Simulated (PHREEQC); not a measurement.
# Spent oxide etchant

A solution holds 0.0064 mol HF, 0.00031 mol H2SiF6, 0.0002 mol HBF4 and 0.0055 mol HNO3 per kg of water, at 25 °C. Closed to the air; pH follows from the charge balance.

The numbers come from PHREEQC with the ion-association model, wateq4f.dat.

Problem. Give the saturation index SI = log(IAP/K) of Quartz (SiO2), Chalcedony (SiO2), before anything precipitates. Which could form?

Solution. Quartz -1.72; Chalcedony -2.15. All of them are undersaturated. (pH 2.19.)

SiF6-2 is the database's only silicon fluoride. Real BF4- forms and hydrolyses slowly; the run takes it at equilibrium.

A positive SI says that a solid can form, not how fast.
